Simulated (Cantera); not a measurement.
Feed: 1 mol SiC, 0.42 mol H2O, a varied amount of H2, 0.28 mol CO2, held at 10.0 mbar.

Method: chemical equilibrium by Gibbs-energy minimisation in Cantera with the NASA 1993 tables (ideal gas, pure condensed phases). Candidate condensed phases: C, C6H6, C7H8, C8H18, H2O, Si, SiC, SiO2; 123 gas species. The numbers say what is thermodynamically allowed, not how fast it happens.

Question: What condenses at these points (T in K, n(H2) in mol): (2198, 240); (2173, 340); (2198, 460); (2098, 14); (2148, 14)?

Answer: 
```
T (K)  n(H2) in mol  condensed phases  Si condensed (%)
-----  ------------  ----------------  ----------------
2198            240          gas only               0.0
2173            340          gas only               0.0
2198            460          gas only               0.0
2098             14               SiC              59.1
2148             14               SiC              54.6
```
